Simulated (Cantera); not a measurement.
Source: NASA polynomial tables (part measured, part estimated), evaluated in Cantera. Values are per mole of reaction as written; species without (g) are pure solids or liquids, kept so even where they would boil at 1 bar. FeS: taken at fixed stoichiometry.

FeS + H2S(g) = FeS2 + H2(g), with ΔH° = -49.2 kJ and ΔS° = -82.0 J/K at 300 K.

### Question
How far is the shortcut ΔG° ≈ ΔH°(300 K) − T·ΔS°(300 K) from the full temperature-dependent value at 398, 448, 498, 548, 598, 648, 698, 748 K?

### Answer
| T (K) | shortcut (kJ) | full (kJ) | difference (kJ) | difference in log10 K |
|---|---|---|---|---|
| 398 | -16.6 | -16.6 | 0.0 | 0.00 |
| 448 | -12.5 | -12.2 | -0.3 | 0.03 |
| 498 | -8.4 | -7.7 | -0.7 | 0.07 |
| 548 | -4.3 | -3.2 | -1.1 | 0.10 |
| 598 | -0.2 | 1.4 | -1.6 | 0.14 |
| 648 | 3.9 | 6.0 | -2.1 | 0.17 |
| 698 | 8.0 | 10.6 | -2.6 | 0.19 |
| 748 | 12.1 | 15.2 | -3.0 | 0.21 |
The shortcut ignores the heat-capacity change of the reaction.
